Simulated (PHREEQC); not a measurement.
# Hard or scaling water

A solution holds 0.067 mol/kgw SrCl2, 0.00021 mol/kgw Na2SO4 and 0.0014 mol/kgw MgSO4, at 50 °C. Closed to the air; pH follows from the charge balance.

The numbers come from PHREEQC with the ion-association model, wateq4f.dat.

Task: Give the saturation index SI = log(IAP/K) of Brucite (Mg(OH)2), Epsomite (MgSO4:7H2O), Celestite (SrSO4), before anything precipitates. Which could form?

Result: Brucite -5.52; Epsomite -5.12; Celestite +1.31. Supersaturated: Celestite.

Constants without temperature data keep their 25 °C values here.
